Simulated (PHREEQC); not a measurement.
Part of a PHREEQC output (ion-association model, phreeqc.dat) (species under 1e-09 mol/kgw left out):

```
Initial solution 1.

-----------------------------Solution composition------------------------------

	Elements           Molality       Moles

	Br                6.400e-03   6.400e-03
	C(4)              1.618e-05   1.618e-05  Equilibrium with CO2(g)
	Na                6.400e-03   6.400e-03
	S(-2)             6.400e-08   6.400e-08

----------------------------Description of solution----------------------------

                                       pH  =   5.607      Charge balance
                                       pe  =   4.000
    Specific Conductance (µS/cm,  25°C)  = 758
                        Density (g/cm³)  =   0.99755
                               Volume (L)  =   1.00311
                        Activity of water  =   1.000
                 Ionic strength (mol/kgw)  =   6.403e-03
                       Mass of water (kg)  =   1.000e+00
                 Total alkalinity (eq/kg)  =  -5.156e-16
                       Total CO2 (mol/kg)  =   1.618e-05
                       Temperature (°C)  =  25.00
                  Electrical balance (eq)  =   5.053e-16
 Percent error, 100*(Cat-|An|)/(Cat+|An|)  =   0.00
                               Iterations  =  19
                                  Total H  = 1.110124e+02
                                  Total O  = 5.550625e+01

----------------------------Distribution of species----------------------------

                                               Log       Log       Log    mole V
   Species          Molality    Activity  Molality  Activity     Gamma  cm³/mol

   H+              2.664e-06   2.469e-06    -5.574    -5.607    -0.033      0.00
   OH-             4.466e-09   4.098e-09    -8.350    -8.387    -0.037     -4.06
   H2O             5.551e+01   9.998e-01     1.744    -0.000     0.000     18.07
Br            6.400e-03
   Br-             6.400e-03   5.866e-03    -2.194    -2.232    -0.038     24.60
C(4)          1.618e-05
   CO2             1.353e-05   1.355e-05    -4.869    -4.868     0.001     34.43
   HCO3-           2.649e-06   2.439e-06    -5.577    -5.613    -0.036     24.74
   NaHCO3          8.063e-09   8.075e-09    -8.094    -8.093     0.001      1.80
Na            6.400e-03
   Na+             6.400e-03   5.886e-03    -2.194    -2.230    -0.036     -1.41
   NaHCO3          8.063e-09   8.075e-09    -8.094    -8.093     0.001      1.80
S(-2)         6.400e-08
   H2S             6.092e-08   6.101e-08    -7.215    -7.215     0.001     37.16
   HS-             3.080e-09   2.826e-09    -8.511    -8.549    -0.037     20.65

------------------------------Saturation indices-------------------------------

  Phase               SI** log IAP   log K(298 K,   1 atm)

  CO2(g)           -3.40     -4.87   -1.47  CO2	 Pressure   0.0 atm, phi 1.000
  H2(g)           -19.26    -22.36   -3.10  H2
  H2O(g)           -1.50     -0.00    1.50  H2O
  H2S(g)           -6.16    -14.16   -7.99  H2S
  O2(g)           -44.76    -47.65   -2.89  O2
  Sulfur            7.12     12.00    4.88  S

**For a gas, SI = log10(fugacity). Fugacity = pressure * phi / 1 atm.
  For ideal gases, phi = 1.
```

Q: What share of the C does its main species hold, and what mean charge does dissolved C carry?

A: CO2 holds 84 % of the C; over all its species the charge per C is -0.16.

This is a speciation only: nothing precipitates in the calculation. Rows of some solids may be left out of the saturation table. The pe isn't typed and stays at its default of 4, so the indices of metals, sulfur and redox gases mean little.
